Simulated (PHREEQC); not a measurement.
Synthetic water in mg/L, 5 °C, pH 5.64, pe 10.9:

| constituent | mg/L |
|---|---|
| Na | 8.13 |
| K | 0.223 |
| Ca | 6.58 |
| Mg | 0.708 |
| Cl | 11.5 |
| S(6) as SO4 | 2.11 |
| Alkalinity as HCO3 | 22.7 |
| Pb | 0.017 |
| Sr | 1.93 |

Cl is adjusted to close the charge balance.
Valence states are taken as typed.

Equilibrium calculation in PHREEQC: ion-association model, phreeqc.dat.

Each row changes one thing in this solution. No solid was allowed to form.

```csv
case,CO2 (mol/kgw),HCO3- (mol/kgw),CaHCO3+ (mol/kgw),CaSO4 (mol/kgw),MgHCO3+ (mol/kgw),NaHCO3 (mol/kgw),SI of Cerussite (PbCO3),SI of Celestite (SrSO4)
as made,0.00271,0.000374,4.23e-7,4.01e-7,1.06e-7,7.83e-8,-2.25,-2.89
all concentrations times 2 at the same typed pH,0.00533,0.000744,1.59e-6,1.41e-6,3.99e-7,3.04e-7,___,-2.35
pH from 5.64 to 5.5 at the same alkalinity,0.00376,0.000375,4.24e-7,4.01e-7,1.06e-7,7.84e-8,___,-2.89
Sr from 1.93 to 5.79 mg/L,0.00271,0.000374,4.20e-7,___,1.05e-7,7.79e-8,-2.25,___
```

**Question.** What belongs in the gaps?

**Answer.** 
- all concentrations times 2 at the same typed pH, SI of Cerussite (PbCO3): -1.76
- pH from 5.64 to 5.5 at the same alkalinity, SI of Cerussite (PbCO3): -2.38
- Sr from 1.93 to 5.79 mg/L, CaSO4 (mol/kgw): 3.93e-7
- Sr from 1.93 to 5.79 mg/L, SI of Celestite (SrSO4): -2.42

Complexes and solids missing from the database can't appear. Constants without temperature data keep their 25 °C values here.
